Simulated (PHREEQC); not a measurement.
Predominance of As at 25 °C: total As 0.0002 mol/kgw, in an inert sodium salt; pH is set by adding NaOH or an inert acid, and the ionic strength runs from 0.011 to 0.15 mol/kgw over the map. No CO2 enters from the air. The second axis is pe, inside the stability field of water, with full redox equilibrium. The run lets Arsenolite, As_native precipitate or redissolve, and no other solid.  Each point names the form that holds most of the As.

Model: ion-association model, wateq4f.dat, run in PHREEQC.

Which form predominates at each of these points? (1) pH 13, pe -2.5 (Eh -0.15 V); (2) pH 1, pe 15.5 (Eh 0.92 V); (3) pH 9, pe 2 (Eh 0.12 V).

(1) AsO4-3; (2) H3AsO4 (aq); (3) HAsO4-2.

Phases and species missing from the database can't appear, and slow reactions may keep a real system off this map.
